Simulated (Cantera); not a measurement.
**Reactions in the system Cl-Cs-H-N**

Source: NASA polynomial tables (part measured, part estimated), evaluated in Cantera. Values are per mole of reaction as written; species without (g) are pure solids or liquids, kept so even where they would boil at 1 bar.

NH₄Cl + 3 CsCl = N(g) + 3 Cs(g) + 4 HCl(g)

```tsv
T (K)	ΔH° (kJ)	ΔS° (J/K)	ΔG° (kJ)	log10 K
500	1959.7	989.4	1465.0	-153.05
525	1958.2	986.3	1440.3	-143.30
550	1956.5	983.2	1415.7	-134.45
575	1954.7	980.0	1391.2	-126.38
600	1952.8	976.8	1366.7	-118.98
625	1950.8	973.5	1342.3	-112.19
650	1948.7	970.3	1318.0	-105.92
675	1946.5	966.9	1293.8	-100.12
700	1944.2	963.6	1269.7	-94.74
```

6 Cs + N₂(g) + 6 HCl(g) = 6 CsCl + 2 NH₃(g)

| T (K) | ΔH° (kJ) | ΔS° (J/K) | ΔG° (kJ) | log10 K |
|---|---|---|---|---|
| 500 | -2205.8 | -869.7 | -1770.9 | 185.00 |
| 525 | -2204.9 | -867.9 | -1749.2 | 174.03 |
| 550 | -2203.8 | -865.9 | -1727.5 | 164.06 |
| 575 | -2202.6 | -863.8 | -1705.9 | 154.97 |
| 600 | -2201.2 | -861.4 | -1684.3 | 146.63 |
| 625 | -2199.7 | -859.0 | -1662.8 | 138.97 |
| 650 | -2198.1 | -856.4 | -1641.4 | 131.90 |
| 675 | -2196.3 | -853.7 | -1620.0 | 125.36 |
| 700 | -2194.4 | -851.0 | -1598.7 | 119.30 |
